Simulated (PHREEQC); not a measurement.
0.47 g of hydrous ferric oxide (600 m²/g; 0.2 weak and 0.005 strong sites per Fe, Dzombak-Morel constants, diffuse double layer) in 1 kg of water with 0.05 mol/kgw of an inert sodium salt and 0.0014 mol/kgw CuSO4 and 0.00027 mol/kgw Na2SO4, at 25 °C; the pH is set by adding NaOH or the inert anion's acid. Oxygen alone is held at its pressure in air (log pO2 = -0.68). No CO2 enters from the air. Nothing may precipitate in this run.

Base run: PHREEQC, ion-association model, wateq4f.dat. Each further column changes one thing. The table gives Cu sorbed (%).

```csv
pH,base,no electrostatic term (-no_edl),background salt from 0.05 to 0.005 mol/kgw,oxide from 0.47 to 2.3 g/kgw,0.0013 mol/kgw CdCl2 added
3,0.0,0.1,0.1,0.3,0.0
3.67,0.8,0.9,0.9,3.9,0.8
5,24.1,35.6,25.5,71.4,24.0
5.67,49.2,69.2,47.3,97.4,49.3
6.33,56.8,76.6,53.1,99.8,56.9
7.67,56.1,77.2,52.4,100.0,55.5
8.33,49.3,77.0,46.8,99.9,42.3
9,42.0,75.0,40.2,99.9,16.2
10.33,36.6,22.5,37.0,99.7,0.2
11,34.1,3.2,35.8,99.2,0.1
```

In at least one series the solution becomes supersaturated in solids that the run did not let form, among them Cu(OH)2, Brochantite, Antlerite. The database's constant for dissolved Cu(OH)2 is higher than later reviews accept. The oxide is taken as insoluble; below pH 4 it would dissolve.
